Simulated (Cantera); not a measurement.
Input (Python, Cantera) and output of one run.

```python
import numpy as np
import cantera as ct

gas_names = """
    C CCL CCL2 CCL3 CCL4 CH CHCL CHCL3 CH2 CH2CL2 CH3 CH3CL CH4 C2 C2CL2 C2CL4 C2CL6 C2H C2HCL
    C2H2,acetylene C2H2,vinylidene C2H3,vinyl C2H4 C2H5 C2H6 C3 C3H3,propargyl C3H4,allene C3H4,propyne
    C3H4,cyclo- C3H5,allyl C3H6,propylene C3H6,cyclo- C3H7,n-propyl C3H7,i-propyl C3H8 C4 C4H2
    C4H4,1,3-cyclo- C4H6,butadiene C4H6,2-butyne C4H6,cyclo- C4H8,1-butene C4H8,cis2-buten
    C4H8,tr2-butene C4H8,isobutene C4H8,cyclo- C4H9,n-butyl C4H9,i-butyl C4H9,s-butyl C4H9,t-butyl
    C4H10,isobutane C4H10,n-butane C5 C5H6,1,3cyclo- C5H8,cyclo- C5H10,1-pentene C5H10,cyclo-
    C5H11,pentyl C5H11,t-pentyl C5H12,n-pentane C5H12,i-pentane CH3C(CH3)2CH3 C6H2 C6H5,phenyl C6H6
    C6H10,cyclo- C6H12,1-hexene C6H12,cyclo- C6H13,n-hexyl C7H7,benzyl C7H8 C7H14,1-heptene
    C7H15,n-heptyl C7H16,n-heptane C8H8,styrene C8H10,ethylbenz C8H16,1-octene C8H17,n-octyl
    C8H18,isooctane C8H18,n-octane C9H19,n-nonyl C10H8,naphthale C10H21,n-decyl C12H9,o-bipheny
    C12H10,bipheny CL CL2 H HCL H2 Si SiC SiC2 SiC4H12 SiCL SiCL2 SiCL3 SiCL4 SiH SiHCL3 SiH2 SiH2CL2
    SiH3 SiH3CL SiH4 Si2 Si2C Si3
""".split()
cond_names = """
    C(gr) C6H6(L) C7H8(L) C8H18(L),n-octa Si(cr) Si(L) SiC(b)
""".split()


def load(file, names, dense=False):
    # The tables refer to 1 bar. Condensed volumes are neglected.
    table = {s.name: s for s in ct.Species.list_from_file(file)}
    out = []
    for n in names:
        d = dict(table[n].input_data)
        d["thermo"] = dict(d["thermo"], **{"reference-pressure": 1e5})
        if dense:
            d["equation-of-state"] = {"model": "constant-volume", "density": "1e6 g/cm^3"}
        out.append(ct.Species.from_dict(d))
    return out


gas = ct.Solution(thermo="ideal-gas", species=load("nasa_gas.yaml", gas_names))
cond = {s.name: ct.Solution(thermo="fixed-stoichiometry", species=[s], name=s.name)
        for s in load("nasa_condensed.yaml", cond_names, dense=True)}
atoms = {
    'SiH2Cl2': {'Si': 1, 'H': 2, 'CL': 2},
    'CH4': {'C': 1, 'H': 4},
    'H2': {'H': 2},
}
top_T = {'C(gr)': 4500, 'SiC(b)': 3050}  # K; cautious upper limits of use, not melting points


def equilibrate(T, P, feed):
    n = {}
    for name, mol in feed.items():
        for a, k in atoms[name].items():
            n[a] = n.get(a, 0.0) + k * mol
    gas.TPX = T, P, n
    mass = sum(n.values()) * gas.mean_molecular_weight
    gas.equilibrate("TP")
    valid = [c for c in cond.values() if c.min_temp <= T <= top_T.get(c.name, c.max_temp)]
    mix = ct.Mixture([(gas, mass / gas.mean_molecular_weight)] + [(c, 0.0) for c in valid])
    mix.T, mix.P = T, P
    mix.equilibrate("TP", solver="vcs", rtol=1e-11, max_steps=5000)
    return mix


results = []
feed = {'SiH2Cl2': 1, 'CH4': 0.15, 'H2': 10}  # mol
P = 37000  # Pa
for T in [1625, 1675, 1725, 1775, 1825, 1875, 1925]:
    mix = equilibrate(T, P, feed)
    results.append((T, P, feed, dict(zip(mix.species_names, mix.species_moles))))

top = {s: max(r[3][s] / sum(r[3][g] for g in gas_names) for r in results) for s in gas_names}
cols = sorted((s for s in top if top[s] > 1e-05), key=lambda s: -top[s])[:7]
seen = [c for c in cond_names if any(r[3].get(c, 0) > 1e-12 for r in results)]
print("log10 of partial pressures in bar; condensed amounts in mol")
print(f"{'T/K':>10s}" + "".join(f"{s[:9]:>10s}" for s in cols + seen))
for T, P, feed, n in results:
    ng = sum(n[g] for g in gas_names)
    print(f"{T:10.4g}" + "".join(f"{np.log10(max(n[s] / ng * P / 1e5, 1e-99)):10.3f}" for s in cols)
          + "".join(f"{n.get(c, 0):10.4g}" for c in seen))
```

It prints:

```
log10 of partial pressures in bar; condensed amounts in mol
       T/K        H2       HCL     SiCL2     SiCL3         H    SiHCL3     SiCL4    Si(cr)     Si(L)    SiC(b)
      1625    -0.490    -1.481    -1.928    -3.090    -4.396    -3.701    -3.885    0.4189         0    0.1499
      1675    -0.490    -1.480    -1.913    -3.188    -4.180    -3.898    -4.145    0.4146         0    0.1499
      1725    -0.491    -1.471    -1.914    -3.287    -3.976    -4.092    -4.388         0    0.4224    0.1499
      1775    -0.491    -1.460    -1.922    -3.385    -3.784    -4.278    -4.619         0    0.4347    0.1499
      1825    -0.492    -1.449    -1.932    -3.479    -3.602    -4.456    -4.839         0    0.4464    0.1499
      1875    -0.493    -1.440    -1.942    -3.570    -3.430    -4.625    -5.049         0    0.4572    0.1499
      1925    -0.494    -1.432    -1.952    -3.657    -3.266    -4.787    -5.250         0    0.4672    0.1499
```

Cantera equilibrium calculation (NASA polynomials, part measured and part estimated; ideal gas, pure solids and liquids). Mutual solubility and eutectic melting of coexisting phases are not modelled. The tables' values for SiCl3, SiCl are old estimates; treat these amounts as uncertain. Gases not in the tables: Si2H6 and higher silanes.
